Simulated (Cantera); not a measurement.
An adiabatic, constant-pressure homogeneous reactor starts with C2H4 : O2 : N2 = 1 : 1.67 : 6.27 (molar parts), at 1675 K and 110000 Pa.

Cantera simulation using GRI-Mech 3.0 (53 species, 325 reactions); the numbers are that mechanism's predictions, not measurements. GRI-Mech 3.0 was tuned for natural gas; its chemistry of ethylene as a main component is partial and can be far from experiment.

One state of this run: T (K) = 2950; x C2H4 = <1e-12; x O2 = 0.000736; x CH4 = 2.66e-12; x OH = 0.00895; x N2O = 1.25e-7. x: mole fraction; the columns are a selection and need not sum to one.

Which value of t (s) does it belong to?
(A) 1.00e-6
(B) 0.0257
(C) 0.469
(D) 7.77e-5

D, 7.77e-5
